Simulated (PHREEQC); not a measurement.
Consider water at 80 °C with 0.0022 mol/kgw CaSO4, 0.048 mol/kgw Na2HPO4 and 2.4e-05 mol/kgw H4SiO4. Closed to the air; pH follows from the charge balance.

Model: ion-association model, wateq4f.dat, run in PHREEQC.

Each row changes one thing in this solution. Precipitation was switched off in this run.

```json
[
 {"case": "as made", "pH": "8.23", "ionic strength (mol/kgw)": "0.138", "HPO4-2 (mol/kgw)": "0.0424", "H2PO4- (mol/kgw)": "0.00125", "PO4-3 (mol/kgw)": "3.69e-5", "H4SiO4 (mol/kgw)": "2.10e-5", "SI of Quartz (SiO2)": "-1.36"},
 {"case": "H4SiO4 replaced by (NH4)2SiF6 at the same molality", "pH": "8.20", "ionic strength (mol/kgw)": "0.138", "HPO4-2 (mol/kgw)": "0.0423", "H2PO4- (mol/kgw)": "0.00133", "PO4-3 (mol/kgw)": "3.44e-5", "H4SiO4 (mol/kgw)": "2.12e-5", "SI of Quartz (SiO2)": "-1.36"},
 {"case": "Na2HPO4 from 0.048 to 0.096 mol/kgw", "pH": "8.35", "ionic strength (mol/kgw)": "0.272", "HPO4-2 (mol/kgw)": "0.0851", "H2PO4- (mol/kgw)": "0.00158", "PO4-3 (mol/kgw)": "0.000133", "H4SiO4 (mol/kgw)": "1.99e-5", "SI of Quartz (SiO2)": "-1.37"},
 {"case": "CaSO4 left out", "pH": "8.79", "ionic strength (mol/kgw)": "0.139", "HPO4-2 (mol/kgw)": "0.0450", "H2PO4- (mol/kgw)": "0.000363", "PO4-3 (mol/kgw)": "0.000143", "H4SiO4 (mol/kgw)": "1.58e-5", "SI of Quartz (SiO2)": "-1.49"},
 {"case": "Na2HPO4 replaced by K3PO4 at the same molality", "pH": "10.93", "ionic strength (mol/kgw)": "0.217", "HPO4-2 (mol/kgw)": "0.0286", "H2PO4- (mol/kgw)": "1.49e-6", "PO4-3 (mol/kgw)": "0.0153", "H4SiO4 (mol/kgw)": "2.62e-7", "SI of Quartz (SiO2)": "-3.26"},
 {"case": "H4SiO4 from 2.4e-05 to 3.6e-05 mol/kgw", "pH": "8.23", "ionic strength (mol/kgw)": "0.138", "HPO4-2 (mol/kgw)": "0.0424", "H2PO4- (mol/kgw)": "0.00125", "PO4-3 (mol/kgw)": "3.68e-5", "H4SiO4 (mol/kgw)": "3.15e-5", "SI of Quartz (SiO2)": "-1.19"},
 {"case": "0.0028 mol/kgw HF added", "pH": "7.77", "ionic strength (mol/kgw)": "0.137", "HPO4-2 (mol/kgw)": "0.0404", "H2PO4- (mol/kgw)": "0.00342", "PO4-3 (mol/kgw)": "1.22e-5", "H4SiO4 (mol/kgw)": "2.29e-5", "SI of Quartz (SiO2)": "-1.33"},
 {"case": "Na2HPO4 from 0.048 to 0.024 mol/kgw", "pH": "8.10", "ionic strength (mol/kgw)": "0.0702", "HPO4-2 (mol/kgw)": "0.0204", "H2PO4- (mol/kgw)": "0.000967", "PO4-3 (mol/kgw)": "9.80e-6", "H4SiO4 (mol/kgw)": "2.19e-5", "SI of Quartz (SiO2)": "-1.36"}
]
```

Complexes and solids missing from the database can't appear. Some of these states are supersaturated (in Hydroxyapatite, Fluorapatite, for instance). H3PO4, which wateq4f.dat lacks, is added to it with the constant of phreeqc.dat. At this temperature some constants are extrapolated from 25 °C, and those without enthalpy data are left unchanged. SiF6-2 is the database's only silicon fluoride.
